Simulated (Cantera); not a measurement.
Source: NASA polynomial tables (part measured, part estimated), evaluated in Cantera. Values are per mole of reaction as written; species without (g) are pure solids or liquids, kept so even where they would boil at 1 bar.

2 Ti + O₃(g) → Ti₂O₃

```tsv
T (K)	ΔH° (kJ)	ΔS° (J/K)	ΔG° (kJ)	log10 K	condensed phases
1125	___	___	___	___	Ti(α), Ti₂O₃(s)
1175	-1647.7	-194.5	-1419.1	63.08	Ti(β), Ti₂O₃(s)
1225	___	___	___	___	Ti(β), Ti₂O₃(s)
1275	___	___	___	___	Ti(β), Ti₂O₃(s)
1325	___	___	___	___	Ti(β), Ti₂O₃(s)
1375	-1640.9	-189.2	-1380.8	52.45	Ti(β), Ti₂O₃(s)
```

Problem. Fill in the missing entries.

Solution. 
- 1125, ΔH° (kJ): -1640.9
- 1125, ΔS° (J/K): -188.7
- 1125, ΔG° (kJ): -1428.7
- 1125, log10 K: 66.33
- 1225, ΔH° (kJ): -1645.9
- 1225, ΔS° (J/K): -193.0
- 1225, ΔG° (kJ): -1409.4
- 1225, log10 K: 60.10
- 1275, ΔH° (kJ): -1644.2
- 1275, ΔS° (J/K): -191.7
- 1275, ΔG° (kJ): -1399.8
- 1275, log10 K: 57.35
- 1325, ΔH° (kJ): -1642.5
- 1325, ΔS° (J/K): -190.4
- 1325, ΔG° (kJ): -1390.2
- 1325, log10 K: 54.81
